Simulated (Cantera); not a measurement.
Cantera run:

```python
import numpy as np
import cantera as ct

gas_names = """
    Cs O H O3 H2
""".split()
cond_names = """
    CsOH(a) CsOH(b) CsOH(c) CsOH(L)
""".split()


# ... load() reads the species with a 1 bar reference pressure and builds the phases ...
species = {s.name: s for s in load("nasa_gas.yaml", gas_names) + load("nasa_condensed.yaml", cond_names)}
# Each term lists the table entries of one substance; the one whose range holds T is used.
reactions = {
    'Cs(g) + O(g) + H(g) = CsOH':
        [(-1, ['Cs']), (-1, ['O']), (-1, ['H']), (1, ['CsOH(a)', 'CsOH(b)', 'CsOH(c)', 'CsOH(L)'])],
    '6 CsOH = 2 O3(g) + 3 H2(g) + 6 Cs(g)':
        [(-6, ['CsOH(a)', 'CsOH(b)', 'CsOH(c)', 'CsOH(L)']), (2, ['O3']), (3, ['H2']), (6, ['Cs'])],
}


def pick(names, T):
    return next(species[n] for n in names if species[n].thermo.min_temp <= T <= species[n].thermo.max_temp)


results = []
for label, terms in reactions.items():
    print(label)
    print("     T/K   dH/kJ  dS/(J/K)   dG/kJ   log10 K")
    for T in [848, 948, 1048, 1148, 1248, 1348]:
        used = [(nu, pick(names, T)) for nu, names in terms]
        dH = sum(nu * s.thermo.h(T) for nu, s in used) / 1e6
        dS = sum(nu * s.thermo.s(T) for nu, s in used) / 1e3
        dG = dH - T * dS / 1e3
        logK = -dG * 1e6 / (ct.gas_constant * T * np.log(10))
        results.append((label, T, dH, dS, dG, logK, [s.name for _, s in used]))
        print(f"{T:8g} {dH:8.1f} {dS:8.1f} {dG:8.1f} {logK:8.2f}")
```

It prints:

```
Cs(g) + O(g) + H(g) = CsOH
     T/K   dH/kJ  dS/(J/K)   dG/kJ   log10 K
     848   -939.3   -313.3   -673.6    41.49
     948   -937.4   -311.2   -642.4    35.40
    1048   -935.5   -309.3   -611.4    30.47
    1148   -933.6   -307.5   -580.5    26.41
    1248   -931.6   -305.9   -549.9    23.01
    1348   -929.7   -304.4   -519.4    20.12
6 CsOH = 2 O3(g) + 3 H2(g) + 6 Cs(g)
     T/K   dH/kJ  dS/(J/K)   dG/kJ   log10 K
     848   3079.8   1022.1   2213.0  -136.31
     948   3063.2   1003.7   2111.7  -116.35
    1048   3047.0    987.4   2012.2  -100.29
    1148   3030.7    972.6   1914.2   -87.10
    1248   3014.6    959.1   1817.6   -76.08
    1348   2998.6    946.8   1722.4   -66.74
```

Cantera with NASA thermochemical tables; ideal gases at 1 bar, condensed phases pure. Condensed species are held in their standard states even where they would react or evaporate.
